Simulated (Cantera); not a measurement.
Standard-state values (1 bar) from the NASA 1993 polynomials, evaluated with Cantera. Values are per mole of reaction as written; species without (g) are pure solids or liquids, kept so even where they would boil at 1 bar.

**Question.** Between 1025 and 2425 K, where is each reaction favourable under standard conditions?
- 2 F(g) + SrCl2 ⇌ 2 Cl(g) + SrF2
- F2(g) + SrCl2 ⇌ 2 Cl(g) + SrF2

**Answer.** 
- 2 F(g) + SrCl2 ⇌ 2 Cl(g) + SrF2: ΔG° is -282 kJ at 1025 K and -230 kJ at 2425 K; it stays negative (K > 1). ΔH° is -297 kJ and ΔS° -28 J/K at 2425 K.
- F2(g) + SrCl2 ⇌ 2 Cl(g) + SrF2: ΔG° is -246 kJ at 1025 K and -374 kJ at 2425 K; it stays negative (K > 1). ΔH° is -127 kJ and ΔS° 102 J/K at 2425 K.
